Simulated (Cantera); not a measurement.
A freely propagating, adiabatic, planar premixed flame of C2H4 : O2 : N2 = 1 : 2.14 : 8.06 (molar parts), unburnt at 475 K and 520000 Pa; mixture-averaged transport, grid criteria slope 0.08 and curve 0.16, no radiation.

Computed with Cantera and GRI-Mech 3.0 (53 species, 325 reactions). GRI-Mech 3.0 was tuned for natural gas; its chemistry of ethylene as a main component is partial and can be far from experiment. Burning velocities carry a grid error of a few per cent, more on coarse grids.

Q: What does this change do: inlet temperature 475 to 325 K?

A: 
```
quantity                     before      after
------------------------  ---------  ---------
laminar burning velocity   124 cm/s  63.9 cm/s
thermal thickness         0.0528 mm  0.0598 mm
peak x(O)                  0.000883   0.000517
peak x(OH)                  0.00452    0.00309
```
